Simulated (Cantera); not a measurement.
Equilibrium for hydrogen reduction and annealing atmospheres: NiS + H2 + N2

Feed: 1 mol NiS, 170 mol H2, 2.6 mol N2.

Equilibrium computed with Cantera from the NASA thermochemical tables; the gas is ideal and each condensed phase is pure. Candidate condensed phases: Ni, NiS, NiS2, Ni3S2, Ni3S4, S; 17 gas species. Metal and sulfide melt together well below either melting point, which pure phases cannot show. Mutual solubility and eutectic melting of coexisting phases are not modelled. Kinetics and transport are ignored.

Stable condensed phases:

```
T in K \ P in Pa
              10      32     100     320    1000    3200   10000   32000  100000  320000 1000000
   1950        A       A       A       A       A       B       B       B       B       B       B
   1850        A       A       A       A       B       B       B       B       B       B       B
   1750        A       A       A       B       B       B       B       B       B       B       B
   1650        A       B       B       B       B       B       B       B       B       B       B
   1550        B       B       B       B       B       B       B       B       B       B       B
   1450        B       B       B       B       B       B       B       B       B       B       B
   1350        B       B       B       B       B       B       B       B       B       B       B
   1250        B       B       B       B       B       B       B       B       B       B       B
   1150        B       B       B       B       B       B       B       B       B       B       B
   1050        C       C       C       C       C       C       C       C       C       C       C
    950        C       C       C       C       C       C       C       C       C       C       C
    850        D       D       D       D       D       D       D       D       D       D       D
    750        D       D       D       D       D       D       D       D       D       D       D
```

A: gas only; B: Ni; C: Ni + Ni3S2; D: Ni3S2.
